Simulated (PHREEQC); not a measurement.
Part of a PHREEQC output (ion-association model, phreeqc.dat) (species under 1e-09 mol/kgw left out):

```
Initial solution 1.

-----------------------------Solution composition------------------------------

	Elements           Molality       Moles

	Cl                6.200e-05   6.200e-05
	N(5)              5.400e-02   5.400e-02
	Pb                2.700e-02   2.700e-02
	S(6)              1.000e-03   1.000e-03
	Zn                3.100e-05   3.100e-05

----------------------------Description of solution----------------------------

                                       pH  =   2.779      Charge balance
                                       pe  =   4.000
    Specific Conductance (µS/cm,  20°C)  = 5054
                        Density (g/cm³)  =   1.00612
                               Volume (L)  =   1.00291
                        Activity of water  =   0.999
                 Ionic strength (mol/kgw)  =   6.961e-02
                       Mass of water (kg)  =   1.000e+00
                 Total alkalinity (eq/kg)  =  -2.000e-03
                       Temperature (°C)  =  20.00
                  Electrical balance (eq)  =   4.370e-11
 Percent error, 100*(Cat-|An|)/(Cat+|An|)  =   0.00
                               Iterations  =   6
                                  Total H  = 1.110144e+02
                                  Total O  = 5.567222e+01

----------------------------Distribution of species----------------------------

                                               Log       Log       Log    mole V
   Species          Molality    Activity  Molality  Activity     Gamma  cm³/mol

   H+              1.975e-03   1.662e-03    -2.704    -2.779    -0.075      0.00
   H2O             5.551e+01   9.987e-01     1.744    -0.001     0.000     18.05
Cl            6.200e-05
   Cl-             4.787e-05   3.799e-05    -4.320    -4.420    -0.100     18.11
   PbCl+           1.413e-05   1.135e-05    -4.850    -4.945    -0.095      7.88
   ZnCl+           1.332e-09   1.060e-09    -8.875    -8.975    -0.099    -19.27
N(5)          5.400e-02
   NO3-            4.809e-02   3.768e-02    -1.318    -1.424    -0.106     29.20
   PbNO3+          5.907e-03   4.746e-03    -2.229    -2.324    -0.095     (0)
Pb            2.700e-02
   Pb+2            2.043e-02   8.515e-03    -1.690    -2.070    -0.380    -14.92
   PbNO3+          5.907e-03   4.746e-03    -2.229    -2.324    -0.095     (0)
   PbSO4           6.468e-04   6.572e-04    -3.189    -3.182     0.007     (0)
   PbCl+           1.413e-05   1.135e-05    -4.850    -4.945    -0.095      7.88
   Pb(SO4)2-2      1.136e-06   4.734e-07    -5.945    -6.325    -0.380     (0)
   Pb2OH+3         1.363e-07   1.902e-08    -6.866    -7.721    -0.855     (0)
   PbOH+           1.242e-07   9.977e-08    -6.906    -7.001    -0.095     (0)
S(6)          1.000e-03
   PbSO4           6.468e-04   6.572e-04    -3.189    -3.182     0.007     (0)
   SO4-2           3.258e-04   1.372e-04    -3.487    -3.863    -0.375     14.63
   HSO4-           2.480e-05   1.993e-05    -4.605    -4.701    -0.095     40.11
   Pb(SO4)2-2      1.136e-06   4.734e-07    -5.945    -6.325    -0.380     (0)
   ZnSO4           3.950e-07   4.014e-07    -6.403    -6.396     0.007     22.58
   Zn(SO4)2-2      1.117e-09   4.657e-10    -8.952    -9.332    -0.380    -16.23
Zn            3.100e-05
   Zn+2            3.060e-05   1.298e-05    -4.514    -4.887    -0.373    -24.45
   ZnSO4           3.950e-07   4.014e-07    -6.403    -6.396     0.007     22.58
   ZnCl+           1.332e-09   1.060e-09    -8.875    -8.975    -0.099    -19.27
   Zn(SO4)2-2      1.117e-09   4.657e-10    -8.952    -9.332    -0.380    -16.23

------------------------------Saturation indices-------------------------------

  Phase               SI** log IAP   log K(293 K,   1 atm)

  Anglesite         1.88     -5.93   -7.82  PbSO4
  H2(g)           -13.60    -16.69   -3.09  H2
  H2O(g)           -1.63     -0.00    1.63  H2O
  O2(g)           -57.79    -60.65   -2.85  O2
  Pb(OH)2          -4.84      3.49    8.32  Pb(OH)2
  Zn(OH)2(e)      -10.83      0.67   11.50  Zn(OH)2

**For a gas, SI = log10(fugacity). Fugacity = pressure * phi / 1 atm.
  For ideal gases, phi = 1.
```

### Question
What share of the Pb does its main species hold, and what mean charge does dissolved Pb carry?

### Answer
Pb+2 holds 76 % of the Pb; over all its species the charge per Pb is 1.73.

No solid was allowed to form. Saturation is exceeded, for instance for Anglesite; the values hold only as long as no solid forms. Complexes and solids missing from the database can't appear. Rows of some solids may be left out of the saturation table. The pe isn't typed and stays at its default of 4, so the indices of metals, sulfur and redox gases mean little. The printed conductance leaves out ions that have no diffusion coefficient in the database.
